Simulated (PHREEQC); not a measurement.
PHREEQC input (Pitzer model, pitzer.dat):

```
SOLUTION 1
  temp 20
  units mmol/kgw
  pH 7 charge
  K 1.244
  C(4) 0.072
END
```

Output (species under 1e-12 mol/kgw left out):

```
Initial solution 1.

-----------------------------Solution composition------------------------------

	Elements           Molality       Moles

	C(4)              7.200e-05   7.200e-05
	K                 1.244e-03   1.244e-03

----------------------------Description of solution----------------------------

                                       pH  =  11.192      Charge balance
                                       pe  =   4.000
    Specific Conductance (µS/cm,  20°C)  = 276
                        Density (g/cm³)  =   0.99827
                               Volume (L)  =   1.00181
                        Activity of water  =   1.000
                 Ionic strength (mol/kgw)  =   1.307e-03
                       Mass of water (kg)  =   1.000e+00
                 Total alkalinity (eq/kg)  =   1.244e-03
                       Total CO2 (mol/kg)  =   7.200e-05
                       Temperature (°C)  =  20.00
                  Electrical balance (eq)  =  -7.620e-14
 Percent error, 100*(Cat-|An|)/(Cat+|An|)  =  -0.00
                               Iterations  =  12
                         Gamma iterations  =   3
                      Osmotic coefficient  =   0.98600
                         Density of water  =   0.99820
                                  Total H  = 1.110136e+02
                                  Total O  = 5.550754e+01

----------------------------Distribution of species----------------------------

                                                    MacInnes  MacInnes
                                MacInnes       Log       Log       Log    mole V
   Species          Molality    Activity  Molality  Activity     Gamma  cm³/mol

   OH-             1.109e-03   1.066e-03    -2.955    -2.972    -0.017     -4.32
   H+              6.695e-12   6.424e-12   -11.174   -11.192    -0.018      0.00
   H2O             5.551e+01   1.000e+00     1.744    -0.000     0.000     18.05
C(4)          7.200e-05
   CO3-2           6.326e-05   5.373e-05    -4.199    -4.270    -0.071     -4.32
   HCO3-           8.738e-06   8.394e-06    -5.059    -5.076    -0.017     24.34
   CO2             1.268e-10   1.268e-10    -9.897    -9.897     0.000     34.19
K             1.244e-03
   K+              1.244e-03   1.195e-03    -2.905    -2.923    -0.017      8.84

------------------------------Saturation indices-------------------------------

  Phase               SI** log IAP   log K(293 K,   1 atm)

  CO2(g)           -8.49     -9.90   -1.41  CO2
  H2O(g)           -1.63     -0.00    1.63  H2O
  Kalicinite       -8.44    -18.38   -9.94  KHCO3

**For a gas, SI = log10(fugacity). Fugacity = pressure * phi / 1 atm.
  For ideal gases, phi = 1.
```

This is a speciation only: nothing precipitates in the calculation. Complexes and solids missing from the database can't appear. Rows of some solids may be left out of the saturation table. The pe isn't typed and stays at its default of 4, so the indices of metals, sulfur and redox gases mean little.
